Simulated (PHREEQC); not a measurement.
Acid mine or pickling water (model solution)

Synthetic water in mg/L, 5 °C, pH 2.09, pe 9.8: Na 603; K 24.4; Ca 261; Mg 29.9; Cl 340; S(6) as SO4 2350; P as PO4 4.75; Zn 3.26; Si as SiO2 59.8; Cu(2) 42.4; N(5) as NO3 0.821.

Valence states are taken as typed.

Computed with PHREEQC (ion-association model, wateq4f.dat).

Question: Give the saturation index SI = log(IAP/K) of Halite (NaCl), SiO2(a) (SiO2), Goslarite (ZnSO4:7H2O), Epsomite (MgSO4:7H2O), Quartz (SiO2), Chalcanthite (CuSO4:5H2O), Mirabilite (Na2SO4:10H2O), before anything precipitates. Which could form?

Answer: Halite -5.33; SiO2(a) -0.10; Goslarite -4.91; Epsomite -3.27; Quartz +1.30; Chalcanthite -3.15; Mirabilite -3.42. Supersaturated: Quartz. (pH 2.09.)

H3PO4, which wateq4f.dat lacks, is added to it with the constant of phreeqc.dat. At this temperature some constants are extrapolated from 25 °C, and those without enthalpy data are left unchanged. The database has no phosphate complexes of Cu, Zn.
